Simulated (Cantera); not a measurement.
Input (Python, Cantera) and output of one run.

```python
import numpy as np
import cantera as ct

gas_names = """
    C CF CF2 CF3 CF4 CH CHF3 CH2 CH2F2 CH3 CH3F CH4 C2 C2F2 C2F4 C2H C2HF C2H2,acetylene C2H2,vinylidene
    C2H3,vinyl C2H4 C2H5 C2H6 C3 C3H3,propargyl C3H4,allene C3H4,propyne C3H4,cyclo- C3H5,allyl
    C3H6,propylene C3H6,cyclo- C3H7,n-propyl C3H7,i-propyl C3H8 C4 C4H2 C4H4,1,3-cyclo- C4H6,butadiene
    C4H6,2-butyne C4H6,cyclo- C4H8,1-butene C4H8,cis2-buten C4H8,tr2-butene C4H8,isobutene C4H8,cyclo-
    C4H9,n-butyl C4H9,i-butyl C4H9,s-butyl C4H9,t-butyl C4H10,isobutane C4H10,n-butane C5 C5H6,1,3cyclo-
    C5H8,cyclo- C5H10,1-pentene C5H10,cyclo- C5H11,pentyl C5H11,t-pentyl C5H12,n-pentane C5H12,i-pentane
    CH3C(CH3)2CH3 C6H2 C6H5,phenyl C6H6 C6H10,cyclo- C6H12,1-hexene C6H12,cyclo- C6H13,n-hexyl
    C7H7,benzyl C7H8 C7H14,1-heptene C7H15,n-heptyl C7H16,n-heptane C8H8,styrene C8H10,ethylbenz
    C8H16,1-octene C8H17,n-octyl C8H18,isooctane C8H18,n-octane C9H19,n-nonyl C10H8,naphthale
    C10H21,n-decyl C12H9,o-bipheny C12H10,bipheny F F2 H HF H2 H2F2 H3F3 H4F4 H5F5 H6F6 H7F7
""".split()
cond_names = """
    C(gr) C6H6(L) C7H8(L) C8H18(L),n-octa
""".split()


def load(file, names, dense=False):
    # The tables refer to 1 bar. Condensed volumes are neglected.
    table = {s.name: s for s in ct.Species.list_from_file(file)}
    out = []
    for n in names:
        d = dict(table[n].input_data)
        d["thermo"] = dict(d["thermo"], **{"reference-pressure": 1e5})
        if dense:
            d["equation-of-state"] = {"model": "constant-volume", "density": "1e6 g/cm^3"}
        out.append(ct.Species.from_dict(d))
    return out


gas = ct.Solution(thermo="ideal-gas", species=load("nasa_gas.yaml", gas_names))
cond = {s.name: ct.Solution(thermo="fixed-stoichiometry", species=[s], name=s.name)
        for s in load("nasa_condensed.yaml", cond_names, dense=True)}
atoms = {
    'CF4': {'C': 1, 'F': 4},
    'CH4': {'C': 1, 'H': 4},
}
top_T = {'C(gr)': 4500}  # K; cautious upper limits of use, not melting points


def equilibrate(T, P, feed):
    n = {}
    for name, mol in feed.items():
        for a, k in atoms[name].items():
            n[a] = n.get(a, 0.0) + k * mol
    gas.TPX = T, P, n
    mass = sum(n.values()) * gas.mean_molecular_weight
    gas.equilibrate("TP")
    valid = [c for c in cond.values() if c.min_temp <= T <= top_T.get(c.name, c.max_temp)]
    mix = ct.Mixture([(gas, mass / gas.mean_molecular_weight)] + [(c, 0.0) for c in valid])
    mix.T, mix.P = T, P
    mix.equilibrate("TP", solver="vcs", rtol=1e-11, max_steps=5000)
    return mix


results = []
T = 1648.15  # K
P = 39000  # Pa
for m in [0.092, 0.15, 0.23, 0.37, 0.59, 0.95, 1.5]:
    feed = {'CF4': 1, 'CH4': m}  # mol
    mix = equilibrate(T, P, feed)
    results.append((T, P, feed, dict(zip(mix.species_names, mix.species_moles))))

top = {s: max(r[3][s] / sum(r[3][g] for g in gas_names) for r in results) for s in gas_names}
cols = sorted((s for s in top if top[s] > 0.001), key=lambda s: -top[s])[:5]
seen = [c for c in cond_names if any(r[3].get(c, 0) > 1e-12 for r in results)]
print("log10 of partial pressures in bar; condensed amounts in mol")
print(f"{'n(CH4)':>10s}" + "".join(f"{s[:9]:>10s}" for s in cols + seen))
for T, P, feed, n in results:
    ng = sum(n[g] for g in gas_names)
    print(f"{feed['CH4']:10.4g}" + "".join(f"{np.log10(max(n[s] / ng * P / 1e5, 1e-99)):10.3f}" for s in cols)
          + "".join(f"{n.get(c, 0):10.4g}" for c in seen))
```

Output:

```
log10 of partial pressures in bar; condensed amounts in mol
    n(CH4)        HF       CF4        H2     C(gr)
     0.092    -0.949    -0.557    -8.569    0.1837
      0.15    -0.792    -0.641    -8.213    0.2997
      0.23    -0.673    -0.751    -7.920    0.4597
      0.37    -0.563    -0.934    -7.608    0.7397
      0.59    -0.479    -1.239    -7.287      1.18
      0.95    -0.415    -2.297    -6.630       1.9
       1.5    -0.506   -13.706    -1.108       2.5
```

These are equilibrium values from Cantera (NASA tables, ideal gas, pure condensed phases), not measurements of a reactor. Gases not in the tables: C2F6 and larger saturated fluorocarbons.
